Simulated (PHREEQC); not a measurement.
A solution holds 1.2 mmol/kgw HF, 0.45 mmol/kgw (NH4)2SiF6 and 38 mmol/kgw H3PO4, at 25 °C. Closed to the air; pH follows from the charge balance.

All values are PHREEQC results (ion-association model, phreeqc.dat), not measurements.

Q: Give the saturation index SI = log(IAP/K) of SiO2(a) (SiO2), Chalcedony (SiO2), Quartz (SiO2), before anything precipitates. Which could form?

A: SiO2(a) -0.83; Chalcedony +0.01; Quartz +0.44. Supersaturated: Chalcedony, Quartz. (pH 1.90.)

SiF6-2 is the database's only silicon fluoride.

A positive SI says that a solid can form, not how fast.
